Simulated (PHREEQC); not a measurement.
Part of a PHREEQC output (ion-association model, wateq4f.dat) (species under 1e-09 mol/kgw left out):

```
Initial solution 1.

-----------------------------Solution composition------------------------------

	Elements           Molality       Moles

	B                 1.260e-01   1.260e-01
	Cu(2)             6.300e-02   6.300e-02
	F                 5.040e-01   5.040e-01
	N(5)              1.100e-03   1.100e-03
	Na                9.000e-04   9.000e-04
	S(6)              4.500e-04   4.500e-04

----------------------------Description of solution----------------------------

                                       pH  =   2.544      Charge balance
                                       pe  =   4.000
                        Activity of water  =   0.997
                 Ionic strength (mol/kgw)  =   1.910e-01
                       Mass of water (kg)  =   1.000e+00
                 Total alkalinity (eq/kg)  =  -3.791e-01
                       Temperature (°C)  =  25.00
                  Electrical balance (eq)  =   9.349e-14
 Percent error, 100*(Cat-|An|)/(Cat+|An|)  =   0.00
                               Iterations  =  12
                                  Total H  = 1.110352e+02
                                  Total O  = 5.552213e+01

----------------------------Distribution of species----------------------------

                                               Log       Log       Log    mole V
   Species          Molality    Activity  Molality  Activity     Gamma  cm³/mol

   H+              3.572e-03   2.856e-03    -2.447    -2.544    -0.097      0.00
   H2O             5.551e+01   9.965e-01     1.744    -0.002     0.000     18.07
B             1.260e-01
   BF4-            1.186e-01   8.128e-02    -0.926    -1.090    -0.164     (0)
   BF3OH-          5.276e-03   3.616e-03    -2.278    -2.442    -0.164     (0)
   H3BO3           1.262e-03   1.319e-03    -2.899    -2.880     0.019     (0)
   BF2(OH)2-       8.720e-04   5.977e-04    -3.059    -3.224    -0.164     (0)
   BF(OH)3-        1.475e-06   1.011e-06    -5.831    -5.995    -0.164     (0)
Cu(2)         6.300e-02
   Cu+2            6.181e-02   2.051e-02    -1.209    -1.688    -0.479     (0)
   CuF+            9.604e-04   7.187e-04    -3.018    -3.143    -0.126     (0)
   CuSO4           2.326e-04   2.430e-04    -3.633    -3.614     0.019     (0)
   CuOH+           9.917e-08   7.158e-08    -7.004    -7.145    -0.142     (0)
   Cu2(OH)2+2      7.148e-09   2.242e-09    -8.146    -8.649    -0.504     (0)
F             5.040e-01
   BF4-            1.186e-01   8.128e-02    -0.926    -1.090    -0.164     (0)
   HF              7.891e-03   8.246e-03    -2.103    -2.084     0.019     (0)
   BF3OH-          5.276e-03   3.616e-03    -2.278    -2.442    -0.164     (0)
   F-              2.710e-03   1.925e-03    -2.567    -2.715    -0.148     (0)
   CuF+            9.604e-04   7.187e-04    -3.018    -3.143    -0.126     (0)
   BF2(OH)2-       8.720e-04   5.977e-04    -3.059    -3.224    -0.164     (0)
   H2F2            1.696e-04   1.772e-04    -3.771    -3.752     0.019     (0)
   HF2-            8.573e-05   6.092e-05    -4.067    -4.215    -0.148     (0)
   BF(OH)3-        1.475e-06   1.011e-06    -5.831    -5.995    -0.164     (0)
   NaF             7.111e-07   7.431e-07    -6.148    -6.129     0.019     (0)
N(5)          1.100e-03
   NO3-            1.100e-03   7.684e-04    -2.959    -3.114    -0.156     (0)
Na            9.000e-04
   Na+             8.990e-04   6.707e-04    -3.046    -3.173    -0.127     (0)
   NaF             7.111e-07   7.431e-07    -6.148    -6.129     0.019     (0)
   NaSO4-          2.605e-07   1.951e-07    -6.584    -6.710    -0.126     (0)
S(6)          4.500e-04
   CuSO4           2.326e-04   2.430e-04    -3.633    -3.614     0.019     (0)
   SO4-2           1.952e-04   5.803e-05    -3.710    -4.236    -0.527     (0)
   HSO4-           2.201e-05   1.611e-05    -4.657    -4.793    -0.135     (0)
   NaSO4-          2.605e-07   1.951e-07    -6.584    -6.710    -0.126     (0)

------------------------------Saturation indices-------------------------------

  Phase               SI** log IAP   log K(298 K,   1 atm)

  Antlerite        -7.42      0.87    8.29  Cu3(OH)4SO4
  Brochantite     -11.07      4.27   15.34  Cu4(OH)6SO4
  Chalcanthite     -3.29     -5.93   -2.64  CuSO4:5H2O
  Cu(OH)2          -5.24      3.40    8.64  Cu(OH)2
  Cu2(OH)3NO3      -8.10      1.14    9.24  Cu2(OH)3NO3
  CuF2             -6.50     -7.12   -0.62  CuF2
  CuF2:2H2O        -2.57     -7.12   -4.55  CuF2:2H2O
  CuOCuSO4        -14.06     -2.53   11.53  CuO:CuSO4
  CuSO4            -8.93     -5.92    3.01  CuSO4
  H2(g)           -13.09    -16.24   -3.15  H2
  H2O(g)           -1.51     -0.00    1.51  H2O
  Langite         -12.52      4.27   16.79  Cu4(OH)6SO4:H2O
  Mirabilite       -9.48    -10.60   -1.11  Na2SO4:10H2O
  O2(g)           -57.01    -59.91   -2.89  O2
  Tenorite         -4.22      3.40    7.62  CuO
  Thenardite      -10.40    -10.58   -0.18  Na2SO4

**For a gas, SI = log10(fugacity). Fugacity = pressure * phi / 1 atm.
  For ideal gases, phi = 1.
```

Question: What share of the Cu does its main species hold, and what mean charge does dissolved Cu carry?

Answer: Cu+2 holds 98 % of the Cu; over all its species the charge per Cu is 1.98.

No solid was allowed to form. Species that the database lacks are ignored. Real BF4- forms and hydrolyses slowly; the run takes it at equilibrium. Rows of some solids may be left out of the saturation table. The pe isn't typed and stays at its default of 4, so the indices of metals, sulfur and redox gases mean little.
